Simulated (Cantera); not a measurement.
A freely propagating, adiabatic, planar premixed flame of 6.18 % C₂H₆, 19.7 % O₂, 74.2 % N₂, unburnt at 625 K and 1.50 bar; mixture-averaged transport, grid criteria slope 0.08 and curve 0.16, no radiation.

Model: GRI-Mech 3.0 (53 species, 325 reactions), integrated in Cantera. Burning velocities carry a grid error of a few per cent, more on coarse grids.

Problem. Predict: laminar burning velocity; thermal thickness; peak x(HCN); peak x(HO₂).

Solution. 
- laminar burning velocity: 142 cm/s
- thermal thickness: 0.198 mm
- peak x(HCN): 9.56e-6
- peak x(HO₂): 0.000426
